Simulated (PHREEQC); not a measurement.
Predominance of Zn at 25 °C: total Zn 2e-06 mol/kgw, in an inert sodium salt; pH is set by adding NaOH or an inert acid, and the ionic strength runs from 0.10 to 0.42 mol/kgw over the map. No CO2 enters from the air. The second axis is log10 of total P in mol/kgw; Zn is present as Zn, under 0.21 atm of O2. Only these solids could form: Zincite(c), Zn3(PO4)2:4w.  Each point names the form that holds most of the Zn.

The numbers come from PHREEQC with the ion-association model, wateq4f.dat.

```
log total P | pH from 1 to 9 in steps of 0.67
  -1.2 | A  A  A  A  A  A  A  A  A  A  A  C  C
 -1.53 | A  A  A  A  A  A  A  A  A  A  A  C  B
 -1.87 | A  A  A  A  A  A  A  A  A  A  A  A  B
  -2.2 | A  A  A  A  A  A  A  A  A  A  A  A  B
 -2.53 | A  A  A  A  A  A  A  A  A  A  A  A  B
 -2.87 | A  A  A  A  A  A  A  A  A  A  A  A  B
  -3.2 | A  A  A  A  A  A  A  A  A  A  A  A  B
 -3.53 | A  A  A  A  A  A  A  A  A  A  A  A  B
 -3.87 | A  A  A  A  A  A  A  A  A  A  A  A  B
  -4.2 | A  A  A  A  A  A  A  A  A  A  A  A  B
 -4.53 | A  A  A  A  A  A  A  A  A  A  A  A  B
 -4.87 | A  A  A  A  A  A  A  A  A  A  A  A  B
  -5.2 | A  A  A  A  A  A  A  A  A  A  A  A  B
```

Key: A = Zn+2, B = Zn(OH)2 (aq), C = Zn3(PO4)2:4w (solid).

Phases and species missing from the database can't appear, and slow reactions may keep a real system off this map. H3PO4, which wateq4f.dat lacks, is added to it with the constant of phreeqc.dat. The database has no phosphate complexes of Zn.
